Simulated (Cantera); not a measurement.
Cantera run:

```python
import numpy as np
import cantera as ct

gas_names = """
    H FeCL3 NH3
""".split()
cond_names = """
    NH4CL(a) NH4CL(b) Fe(a) Fe(c) Fe(d) Fe(L)
""".split()


def load(file, names, dense=False):
    # The tables refer to 1 bar. Condensed volumes are neglected.
    table = {s.name: s for s in ct.Species.list_from_file(file)}
    out = []
    for n in names:
        d = dict(table[n].input_data)
        d["thermo"] = dict(d["thermo"], **{"reference-pressure": 1e5})
        if dense:
            d["equation-of-state"] = {"model": "constant-volume", "density": "1e6 g/cm^3"}
        out.append(ct.Species.from_dict(d))
    return out


species = {s.name: s for s in load("nasa_gas.yaml", gas_names) + load("nasa_condensed.yaml", cond_names)}
# Each term lists the table entries of one substance; the one whose range holds T is used.
reactions = {
    '3 H(g) + FeCl3(g) + 3 NH3(g) = 3 NH4Cl + Fe':
        [(-3, ['H']), (-1, ['FeCL3']), (-3, ['NH3']), (3, ['NH4CL(a)', 'NH4CL(b)']), (1, ['Fe(a)', 'Fe(c)', 'Fe(d)', 'Fe(L)'])],
}


def pick(names, T):
    return next(species[n] for n in names if species[n].thermo.min_temp <= T <= species[n].thermo.max_temp)


results = []
for label, terms in reactions.items():
    print(label)
    print("     T/K   dH/kJ  dS/(J/K)   dG/kJ   log10 K")
    for T in [375, 425, 475, 525, 575, 625, 675, 725]:
        used = [(nu, pick(names, T)) for nu, names in terms]
        dH = sum(nu * s.thermo.h(T) for nu, s in used) / 1e6
        dS = sum(nu * s.thermo.s(T) for nu, s in used) / 1e3
        dG = dH - T * dS / 1e3
        logK = -dG * 1e6 / (ct.gas_constant * T * np.log(10))
        results.append((label, T, dH, dS, dG, logK, [s.name for _, s in used]))
        print(f"{T:8g} {dH:8.1f} {dS:8.1f} {dG:8.1f} {logK:8.2f}")
```

It prints:

```
3 H(g) + FeCl3(g) + 3 NH3(g) = 3 NH4Cl + Fe
     T/K   dH/kJ  dS/(J/K)   dG/kJ   log10 K
     375  -1202.6   -942.3   -849.2   118.29
     425  -1198.7   -932.5   -802.4    98.61
     475  -1183.3   -898.6   -756.4    83.18
     525  -1181.7   -895.4   -711.6    70.80
     575  -1179.4   -891.4   -666.9    60.58
     625  -1176.6   -886.6   -622.5    52.02
     675  -1173.1   -881.3   -578.3    44.75
     725  -1169.0   -875.3   -534.3    38.50
```

Standard-state values (1 bar) from the NASA 1993 polynomials, evaluated with Cantera. Condensed species are held in their standard states even where they would react or evaporate.
